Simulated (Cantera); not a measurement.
A closed system holds: 1 mol CCl4, 0.51 mol F2, 0.51 mol H2, at 1452 °C and 25000 Pa.

These are equilibrium values from Cantera (NASA tables, ideal gas, pure condensed phases), not measurements of a reactor. Candidate condensed phases: C, C6H6, C7H8, C8H18; 118 gas species. Gases not in the tables: C2F6 and larger saturated fluorocarbons. Kinetics and transport are ignored.

Base state: Cl2 0.393, Cl 0.274, HF 0.183, HCl 0.119, CF4 0.0263, CClF3 0.00388, CCl2F2 0.000425, CF2 0.000255 (mole fractions); condensed: C(graphite).

Question: What changes in the equilibrium state with this change: F2 from 0.51 to 0.035 mol?

Answer: 
```tsv
species	before	after
Cl2	0.393	0.383
HCl	0.119	0.323
Cl	0.274	0.271
HF	0.183	0.0238
CF4	0.0263	1.29e-7
CClF3	0.00388	3.98e-7
CF3	3.09e-5	3.21e-9
CCl2F2	0.000425	9.16e-7
C(graphite), mol	0.895	1.000
```

Question: What changes in the equilibrium state with this change: temperature from 1452 °C to 1000 °C?

Answer: 
```
species             before    after
----------------  --------  -------
Cl2                  0.393    0.562
HCl                  0.119    0.250
HF                   0.183    0.107
Cl                   0.274   0.0145
CF4                 0.0263   0.0549
F                  6.17e-5  2.93e-8
CF2               0.000255  3.65e-7
CF3                3.09e-5  1.95e-7
C2Cl2              3.36e-5  2.46e-7
C(graphite), mol     0.895    0.812
```
